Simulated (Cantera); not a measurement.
Input (Python, Cantera):

```python
import numpy as np
import cantera as ct

gas = ct.Solution("gri30.yaml")
gas.TPX = 998, 101325, {'C2H6': 0.014, 'O2': 0.038, 'N2': 1}
reactor = ct.IdealGasConstPressureReactor(gas, energy="off", clone=False)
net = ct.ReactorNet([reactor])
net.rtol, net.atol = 1e-08, 1e-18
show = ['C2H6', 'O2', 'CH3', 'HCN', 'NO', 'C2H4']
times = np.geomspace(0.0006, 200, 14)

steps = ct.SolutionArray(gas, extra=["t"])
rows = []
print(f"{'t/s':>10s}{'T/K':>9s}{'P/Pa':>11s}" + "".join(f"{s:>11s}" for s in show))
for t in times:
    while net.time < t:
        t_next = net.step()
        steps.append(gas.state, t=t_next)
    rows.append([np.interp(t, steps.t, y) for y in (steps.T, steps.P, *steps(*show).X.T)])
    print(f"{t:10.3e}{rows[-1][0]:9.1f}{rows[-1][1]:11.4g}" + "".join(f"{x:11.3e}" for x in rows[-1][2:]))
rate = np.gradient(steps.T, steps.t)
print("integrator steps:", len(steps.t))
if steps.T.max() > steps.T[0] + 200:
    print(f"time of steepest temperature rise: {steps.t[rate.argmax()]:.4e} s")
gas.TPX = 998, 101325, {'C2H6': 0.014, 'O2': 0.038, 'N2': 1}
gas.equilibrate("TP")
print(f"equilibrium (TP): T = {gas.T:.1f} K  " + "  ".join(f"{s} {gas[s].X[0]:.3e}" for s in show))
```

Output:

```
       t/s      T/K       P/Pa       C2H6         O2        CH3        HCN         NO       C2H4
 6.000e-04    998.0  1.013e+05  1.331e-02  3.612e-02  1.081e-08  1.146e-26  7.195e-24  3.431e-09
 1.596e-03    998.0  1.013e+05  1.331e-02  3.612e-02  1.973e-08  6.551e-26  4.449e-23  1.974e-08
 4.244e-03    998.0  1.013e+05  1.331e-02  3.612e-02  2.477e-08  2.934e-25  2.232e-22  8.627e-08
 1.129e-02    998.0  1.013e+05  1.331e-02  3.612e-02  2.332e-08  1.006e-24  1.020e-21  2.931e-07
 3.003e-02    998.0  1.013e+05  1.331e-02  3.612e-02  1.955e-08  3.478e-24  7.102e-21  9.719e-07
 7.986e-02    998.0  1.013e+05  1.330e-02  3.612e-02  1.462e-08  2.300e-23  8.927e-20  4.534e-06
 2.124e-01    998.0  1.013e+05  1.327e-02  3.610e-02  9.578e-09  3.841e-22  9.626e-19  3.642e-05
 5.649e-01    998.0  1.013e+05  1.285e-02  3.589e-02  5.174e-09  1.617e-20  1.457e-17  4.514e-04
 1.503e+00    998.0  1.013e+05  8.888e-06  2.350e-03  1.214e-06  6.201e-11  8.308e-11  6.926e-05
 3.997e+00    998.0  1.013e+05  3.703e-07  1.401e-04  1.189e-07  7.261e-11  1.914e-10  2.008e-06
 1.063e+01    998.0  1.013e+05  1.168e-07  2.928e-05  3.185e-08  7.256e-11  1.487e-10  1.821e-06
 2.827e+01    998.0  1.013e+05  4.945e-08  7.881e-06  9.764e-09  7.253e-11  1.085e-10  1.715e-06
 7.520e+01    998.0  1.013e+05  3.060e-08  2.401e-06  3.168e-09  7.251e-11  7.917e-11  1.684e-06
 2.000e+02    998.0  1.013e+05  2.559e-08  7.837e-07  1.086e-09  7.251e-11  5.766e-11  1.684e-06
integrator steps: 3149
equilibrium (TP): T = 998.0 K  C2H6 9.369e-18  O2 2.430e-20  CH3 8.627e-15  HCN 1.421e-09  NO 1.140e-14  C2H4 2.453e-16
```

Computed with Cantera and GRI-Mech 3.0 (53 species, 325 reactions). Below about 1000 K GRI-Mech 3.0 lacks low-temperature oxidation paths. The temperature is held fixed by assumption; the heat of reaction is taken as removed at once.
